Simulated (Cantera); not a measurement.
Input (Python, Cantera) and output of one run.

```python
import numpy as np
import cantera as ct

gas_names = """
    H HNO HNO2 HNO3 HO2 H2 H2O H2O2 N NH NH2 NH3 NH2OH NO NO2 NO3 N2 N2H2 N2H4 N2O O OH O2 O3 Si SiH
    SiH2 SiH3 SiH4 SiN SiO SiO2 Si2 Si2N Si3
""".split()
cond_names = """
    H2O(s) H2O(L) Si(cr) Si(L) SiO2(Lqz) SiO2(hqz) SiO2(L) Si2N2O(s) Si3N4(a)
""".split()


def load(file, names, dense=False):
    # The tables refer to 1 bar. Condensed volumes are neglected.
    table = {s.name: s for s in ct.Species.list_from_file(file)}
    out = []
    for n in names:
        d = dict(table[n].input_data)
        d["thermo"] = dict(d["thermo"], **{"reference-pressure": 1e5})
        if dense:
            d["equation-of-state"] = {"model": "constant-volume", "density": "1e6 g/cm^3"}
        out.append(ct.Species.from_dict(d))
    return out


gas = ct.Solution(thermo="ideal-gas", species=load("nasa_gas.yaml", gas_names))
cond = {s.name: ct.Solution(thermo="fixed-stoichiometry", species=[s], name=s.name)
        for s in load("nasa_condensed.yaml", cond_names, dense=True)}
atoms = {
    'Si3N4': {'Si': 3, 'N': 4},
    'O2': {'O': 2},
    'H2': {'H': 2},
    'H2O': {'H': 2, 'O': 1},
}
top_T = {'Si2N2O(s)': 2100, 'Si3N4(a)': 2400}  # K; cautious upper limits of use, not melting points


def equilibrate(T, P, feed):
    n = {}
    for name, mol in feed.items():
        for a, k in atoms[name].items():
            n[a] = n.get(a, 0.0) + k * mol
    gas.TPX = T, P, n
    mass = sum(n.values()) * gas.mean_molecular_weight
    gas.equilibrate("TP")
    valid = [c for c in cond.values() if c.min_temp <= T <= top_T.get(c.name, c.max_temp)]
    mix = ct.Mixture([(gas, mass / gas.mean_molecular_weight)] + [(c, 0.0) for c in valid])
    mix.T, mix.P = T, P
    mix.equilibrate("TP", solver="vcs", rtol=1e-11, max_steps=5000)
    return mix


results = []
P = 13332.2  # Pa
for T in [1025, 1100, 1175, 1250, 1325, 1400, 1475, 1550, 1625, 1700, 1775, 1850, 1925, 2000]:
    for m in [0.074, 0.12, 0.17, 0.22, 0.27, 0.32, 0.37, 0.42, 0.47, 0.52, 0.57, 0.61]:
        feed = {'Si3N4': 1, 'O2': m, 'H2': 1.7, 'H2O': 0.58}  # mol
        mix = equilibrate(T, P, feed)
        results.append((T, P, feed, dict(zip(mix.species_names, mix.species_moles))))

for T, P, feed, n in results:
    print(f"{T:7g} {feed['O2']:10.4g}  " + (" + ".join(c for c in cond_names if n.get(c, 0) > 1e-12) or "gas only"))
```

It prints:

```
   1025      0.074  Si2N2O(s) + Si3N4(a)
   1025       0.12  Si2N2O(s) + Si3N4(a)
   1025       0.17  Si2N2O(s) + Si3N4(a)
   1025       0.22  Si2N2O(s) + Si3N4(a)
   1025       0.27  Si2N2O(s) + Si3N4(a)
   1025       0.32  Si2N2O(s) + Si3N4(a)
   1025       0.37  Si2N2O(s) + Si3N4(a)
   1025       0.42  Si2N2O(s) + Si3N4(a)
   1025       0.47  SiO2(hqz) + Si2N2O(s)
   1025       0.52  SiO2(hqz) + Si2N2O(s)
   1025       0.57  SiO2(hqz) + Si2N2O(s)
   1025       0.61  SiO2(hqz) + Si2N2O(s)
   1100      0.074  Si2N2O(s) + Si3N4(a)
   1100       0.12  Si2N2O(s) + Si3N4(a)
   1100       0.17  Si2N2O(s) + Si3N4(a)
   1100       0.22  Si2N2O(s) + Si3N4(a)
   1100       0.27  Si2N2O(s) + Si3N4(a)
   1100       0.32  Si2N2O(s) + Si3N4(a)
   1100       0.37  Si2N2O(s) + Si3N4(a)
   1100       0.42  Si2N2O(s) + Si3N4(a)
   1100       0.47  SiO2(hqz) + Si2N2O(s)
   1100       0.52  SiO2(hqz) + Si2N2O(s)
   1100       0.57  SiO2(hqz) + Si2N2O(s)
   1100       0.61  SiO2(hqz) + Si2N2O(s)
   1175      0.074  Si2N2O(s) + Si3N4(a)
   1175       0.12  Si2N2O(s) + Si3N4(a)
   1175       0.17  Si2N2O(s) + Si3N4(a)
   1175       0.22  Si2N2O(s) + Si3N4(a)
   1175       0.27  Si2N2O(s) + Si3N4(a)
   1175       0.32  Si2N2O(s) + Si3N4(a)
   1175       0.37  Si2N2O(s) + Si3N4(a)
   1175       0.42  Si2N2O(s) + Si3N4(a)
   1175       0.47  SiO2(hqz) + Si2N2O(s)
   1175       0.52  SiO2(hqz) + Si2N2O(s)
   1175       0.57  SiO2(hqz) + Si2N2O(s)
   1175       0.61  SiO2(hqz) + Si2N2O(s)
   1250      0.074  Si2N2O(s) + Si3N4(a)
   1250       0.12  Si2N2O(s) + Si3N4(a)
   1250       0.17  Si2N2O(s) + Si3N4(a)
   1250       0.22  Si2N2O(s) + Si3N4(a)
   1250       0.27  Si2N2O(s) + Si3N4(a)
   1250       0.32  Si2N2O(s) + Si3N4(a)
   1250       0.37  Si2N2O(s) + Si3N4(a)
   1250       0.42  Si2N2O(s) + Si3N4(a)
   1250       0.47  SiO2(hqz) + Si2N2O(s)
   1250       0.52  SiO2(hqz) + Si2N2O(s)
   1250       0.57  SiO2(hqz) + Si2N2O(s)
   1250       0.61  SiO2(hqz) + Si2N2O(s)
   1325      0.074  Si2N2O(s) + Si3N4(a)
   1325       0.12  Si2N2O(s) + Si3N4(a)
   1325       0.17  Si2N2O(s) + Si3N4(a)
   1325       0.22  Si2N2O(s) + Si3N4(a)
   1325       0.27  Si2N2O(s) + Si3N4(a)
   1325       0.32  Si2N2O(s) + Si3N4(a)
   1325       0.37  Si2N2O(s) + Si3N4(a)
   1325       0.42  Si2N2O(s) + Si3N4(a)
   1325       0.47  SiO2(hqz) + Si2N2O(s)
   1325       0.52  SiO2(hqz) + Si2N2O(s)
   1325       0.57  SiO2(hqz) + Si2N2O(s)
   1325       0.61  SiO2(hqz) + Si2N2O(s)
   1400      0.074  Si2N2O(s) + Si3N4(a)
   1400       0.12  Si2N2O(s) + Si3N4(a)
   1400       0.17  Si2N2O(s) + Si3N4(a)
   1400       0.22  Si2N2O(s) + Si3N4(a)
   1400       0.27  Si2N2O(s) + Si3N4(a)
   1400       0.32  Si2N2O(s) + Si3N4(a)
   1400       0.37  Si2N2O(s) + Si3N4(a)
   1400       0.42  Si2N2O(s) + Si3N4(a)
   1400       0.47  SiO2(hqz) + Si2N2O(s)
   1400       0.52  SiO2(hqz) + Si2N2O(s)
   1400       0.57  SiO2(hqz) + Si2N2O(s)
   1400       0.61  SiO2(hqz) + Si2N2O(s)
   1475      0.074  Si2N2O(s) + Si3N4(a)
   1475       0.12  Si2N2O(s) + Si3N4(a)
   1475       0.17  Si2N2O(s) + Si3N4(a)
   1475       0.22  Si2N2O(s) + Si3N4(a)
   1475       0.27  Si2N2O(s) + Si3N4(a)
   1475       0.32  Si2N2O(s) + Si3N4(a)
   1475       0.37  Si2N2O(s) + Si3N4(a)
   1475       0.42  Si2N2O(s) + Si3N4(a)
   1475       0.47  SiO2(hqz) + Si2N2O(s)
   1475       0.52  SiO2(hqz) + Si2N2O(s)
   1475       0.57  SiO2(hqz) + Si2N2O(s)
   1475       0.61  SiO2(hqz) + Si2N2O(s)
   1550      0.074  Si2N2O(s) + Si3N4(a)
   1550       0.12  Si2N2O(s) + Si3N4(a)
   1550       0.17  Si2N2O(s) + Si3N4(a)
   1550       0.22  Si2N2O(s) + Si3N4(a)
   1550       0.27  Si2N2O(s) + Si3N4(a)
   1550       0.32  Si2N2O(s) + Si3N4(a)
   1550       0.37  Si2N2O(s) + Si3N4(a)
   1550       0.42  Si2N2O(s) + Si3N4(a)
   1550       0.47  SiO2(hqz) + Si2N2O(s)
   1550       0.52  SiO2(hqz) + Si2N2O(s)
   1550       0.57  SiO2(hqz) + Si2N2O(s)
   1550       0.61  SiO2(hqz) + Si2N2O(s)
   1625      0.074  Si2N2O(s) + Si3N4(a)
   1625       0.12  Si2N2O(s) + Si3N4(a)
   1625       0.17  Si2N2O(s) + Si3N4(a)
   1625       0.22  Si2N2O(s) + Si3N4(a)
   1625       0.27  Si2N2O(s) + Si3N4(a)
   1625       0.32  Si2N2O(s) + Si3N4(a)
   1625       0.37  Si2N2O(s) + Si3N4(a)
   1625       0.42  Si2N2O(s) + Si3N4(a)
   1625       0.47  SiO2(hqz) + Si2N2O(s)
   1625       0.52  SiO2(hqz) + Si2N2O(s)
   1625       0.57  SiO2(hqz) + Si2N2O(s)
   1625       0.61  SiO2(hqz) + Si2N2O(s)
   1700      0.074  Si2N2O(s) + Si3N4(a)
   1700       0.12  Si2N2O(s) + Si3N4(a)
   1700       0.17  Si2N2O(s) + Si3N4(a)
   1700       0.22  Si2N2O(s) + Si3N4(a)
   1700       0.27  Si2N2O(s) + Si3N4(a)
   1700       0.32  Si2N2O(s) + Si3N4(a)
   1700       0.37  Si2N2O(s) + Si3N4(a)
   1700       0.42  Si2N2O(s) + Si3N4(a)
   1700       0.47  SiO2(L) + Si2N2O(s)
   1700       0.52  SiO2(L) + Si2N2O(s)
   1700       0.57  SiO2(L) + Si2N2O(s)
   1700       0.61  SiO2(L) + Si2N2O(s)
   1775      0.074  Si2N2O(s) + Si3N4(a)
   1775       0.12  Si2N2O(s) + Si3N4(a)
   1775       0.17  Si2N2O(s) + Si3N4(a)
   1775       0.22  Si2N2O(s) + Si3N4(a)
   1775       0.27  Si2N2O(s) + Si3N4(a)
   1775       0.32  Si2N2O(s) + Si3N4(a)
   1775       0.37  Si2N2O(s) + Si3N4(a)
   1775       0.42  Si2N2O(s) + Si3N4(a)
   1775       0.47  Si2N2O(s)
   1775       0.52  SiO2(L) + Si2N2O(s)
   1775       0.57  SiO2(L) + Si2N2O(s)
   1775       0.61  SiO2(L) + Si2N2O(s)
   1850      0.074  Si(L) + Si2N2O(s) + Si3N4(a)
   1850       0.12  Si(L) + Si2N2O(s) + Si3N4(a)
   1850       0.17  Si(L) + Si2N2O(s) + Si3N4(a)
   1850       0.22  Si(L) + Si2N2O(s) + Si3N4(a)
   1850       0.27  Si(L) + Si2N2O(s) + Si3N4(a)
   1850       0.32  Si2N2O(s) + Si3N4(a)
   1850       0.37  Si2N2O(s) + Si3N4(a)
   1850       0.42  Si2N2O(s) + Si3N4(a)
   1850       0.47  Si2N2O(s)
   1850       0.52  Si2N2O(s)
   1850       0.57  SiO2(L) + Si2N2O(s)
   1850       0.61  SiO2(L) + Si2N2O(s)
   1925      0.074  Si(L) + Si2N2O(s)
   1925       0.12  Si(L) + Si2N2O(s)
   1925       0.17  Si(L) + Si2N2O(s)
   1925       0.22  Si(L) + Si2N2O(s)
   1925       0.27  Si(L) + Si2N2O(s)
   1925       0.32  Si(L) + Si2N2O(s)
   1925       0.37  Si(L) + Si2N2O(s)
   1925       0.42  Si(L) + Si2N2O(s)
   1925       0.47  Si(L) + Si2N2O(s)
   1925       0.52  Si2N2O(s)
   1925       0.57  Si2N2O(s)
   1925       0.61  Si2N2O(s)
   2000      0.074  Si(L) + Si2N2O(s)
   2000       0.12  Si(L) + Si2N2O(s)
   2000       0.17  Si(L) + Si2N2O(s)
   2000       0.22  Si(L) + Si2N2O(s)
   2000       0.27  Si(L) + Si2N2O(s)
   2000       0.32  Si(L) + Si2N2O(s)
   2000       0.37  Si(L) + Si2N2O(s)
   2000       0.42  Si(L) + Si2N2O(s)
   2000       0.47  Si(L) + Si2N2O(s)
   2000       0.52  Si(L) + Si2N2O(s)
   2000       0.57  Si(L) + Si2N2O(s)
   2000       0.61  Si(L) + Si2N2O(s)
```

Equilibrium computed with Cantera from the NASA thermochemical tables; the gas is ideal and each condensed phase is pure. Mutual solubility and eutectic melting of coexisting phases are not modelled. The tables hold silica as quartz up to 1696 K and as liquid above; real silica turns to tridymite and cristobalite and melts near 1996 K. Gases not in the tables: Si(OH)4.
